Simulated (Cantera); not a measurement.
A closed system holds: 1 mol Fe2O3, 0.73 mol O2, 0.5 mol H2O.

These are equilibrium values from Cantera (NASA tables, ideal gas, pure condensed phases), not measurements of a reactor. Candidate condensed phases: Fe, FeO, Fe(OH)2, Fe(OH)3, Fe2O3, Fe3O4, H2O; 12 gas species. The numbers say what is thermodynamically allowed, not how fast it happens.

Stable condensed phases, one row left out:

```
T in K \ P in Pa
            1000    2300    5400   13000   29000   68000  160000  370000  860000 2000000
   1673        A       A       A       A       A       B       B       B       B       B
   1523        A       B       B       B       B       B       B       B       B       B
   1448        B       B       B       B       B       B       B       B       B       B
   1373        B       B       B       B       B       B       B       B       B       B
   1298        B       B       B       B       B       B       B       B       B       B
   1223        B       B       B       B       B       B       B       B       B       B
   1148        B       B       B       B       B       B       B       B       B       B
   1073        B       B       B       B       B       B       B       B       B       B
    998        B       B       B       B       B       B       B       B       B       B
    923        B       B       B       B       B       B       B       B       B       B
    848        B       B       B       B       B       B       B       B       B       B
```

A: Fe3O4; B: Fe2O3.

Question: Give the row for 1598 K.

Answer: 1000: Fe3O4; 2300: Fe3O4; 5400: Fe3O4; 13000: Fe2O3; 29000: Fe2O3; 68000: Fe2O3; 160000: Fe2O3; 370000: Fe2O3; 860000: Fe2O3; 2000000: Fe2O3.
